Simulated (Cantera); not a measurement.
Source: NASA polynomial tables (part measured, part estimated), evaluated in Cantera. Values are per mole of reaction as written; species without (g) are pure solids or liquids, kept so even where they would boil at 1 bar.

2 B + 2 B2O3(g) + 3 H2O2(g) ⇌ 6 HBO2(g), with ΔH° = -1283.0 kJ and ΔS° = 155.4 J/K at 300 K.

How far is the shortcut ΔG° ≈ ΔH°(300 K) − T·ΔS°(300 K) from the full temperature-dependent value at 850, 1050, 1250, 1450, 1650, 1850, 2050, 2250, 2450, 2650 K?


```csv
T (K),shortcut (kJ),full (kJ),difference (kJ),difference in log10 K,condensed phases
850,-1415.1,-1403.7,-11.4,0.70,B(s)
1050,-1446.2,-1427.1,-19.1,0.95,B(s)
1250,-1477.2,-1449.3,-28.0,1.17,B(s)
1450,-1508.3,-1470.6,-37.8,1.36,B(s)
1650,-1539.4,-1491.1,-48.3,1.53,B(s)
1850,-1570.5,-1510.9,-59.6,1.68,B(s)
2050,-1601.6,-1530.1,-71.4,1.82,B(s)
2250,-1632.6,-1548.8,-83.8,1.95,B(s)
2450,-1663.7,-1562.7,-101.0,2.15,B(l)
2650,-1694.8,-1571.7,-123.0,2.43,B(l)
```
The shortcut ignores heat capacities and the phase changes listed.
